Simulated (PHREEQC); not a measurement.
Model water analysis in mg/kgw, 25 °C, pH 6.91:

```tsv
constituent	mg/kgw
Na	7790
K	183
Ca	1840
Mg	507
Cl	13000
S(6) as SO4	4660
Alkalinity as HCO3	82.1
B	5.17
Li	35.2
Ba	2.75
```

Valence states are taken as typed.

Computed with PHREEQC (ion-association model, phreeqc.dat).

No solid was allowed to form.

Problem. Order these Ca species by the share of Ca that they hold, largest first: CaSO4, CaHCO3+, Ca+2.

Solution. Ca+2 (82 %), CaSO4 (18 %), CaHCO3+ (0.28 %)

Problem. Order these S species by the share of S that they hold, largest first: NaSO4-, MgSO4, SO4-2, KSO4-, CaSO4.

Solution. SO4-2 (54 %), NaSO4- (19 %), CaSO4 (17 %), MgSO4 (10 %), KSO4- (0.32 %)

The pH is 6.91 and the ionic strength 0.517 mol/kgw. The solution is supersaturated, for example in Barite, Gypsum, so a real one may precipitate; this is no full list.
